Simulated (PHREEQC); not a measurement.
Predominance of Ca at 25 °C: total Ca 7e-06 mol/kgw, in an inert sodium salt; pH is set by adding NaOH or an inert acid, and the ionic strength runs from 0.0010 to 0.32 mol/kgw over the map. No CO2 enters from the air. The second axis is log10 of total P in mol/kgw; Ca is present as Ca, under 0.21 atm of O2. Only these solids could form: Portlandite, Hydroxyapatite.  Each point names the form that holds most of the Ca.

All values are PHREEQC results (ion-association model, wateq4f.dat), not measurements.

```
log total P | pH from 1 to 9 in steps of 0.5
  -1.2 | 1  1  1  1  1  1  1  1  1  1  1  1  2  2  2  4  4
  -1.7 | 1  1  1  1  1  1  1  1  1  1  1  1  2  2  2  2  4
  -2.2 | 1  1  1  1  1  1  1  1  1  1  1  1  1  1  1  1  3
  -2.7 | 1  1  1  1  1  1  1  1  1  1  1  1  1  1  1  1  3
  -3.2 | 1  1  1  1  1  1  1  1  1  1  1  1  1  1  1  1  3
  -3.7 | 1  1  1  1  1  1  1  1  1  1  1  1  1  1  1  1  3
  -4.2 | 1  1  1  1  1  1  1  1  1  1  1  1  1  1  1  1  1
  -4.7 | 1  1  1  1  1  1  1  1  1  1  1  1  1  1  1  1  1
  -5.2 | 1  1  1  1  1  1  1  1  1  1  1  1  1  1  1  1  1
  -5.7 | 1  1  1  1  1  1  1  1  1  1  1  1  1  1  1  1  1
  -6.2 | 1  1  1  1  1  1  1  1  1  1  1  1  1  1  1  1  1
  -6.7 | 1  1  1  1  1  1  1  1  1  1  1  1  1  1  1  1  1
  -7.2 | 1  1  1  1  1  1  1  1  1  1  1  1  1  1  1  1  1
```

Key: 1 = Ca+2, 2 = CaHPO4 (aq), 3 = Hydroxyapatite (solid), 4 = CaPO4-.

Phases and species missing from the database can't appear, and slow reactions may keep a real system off this map. H3PO4, which wateq4f.dat lacks, is added to it with the constant of phreeqc.dat.
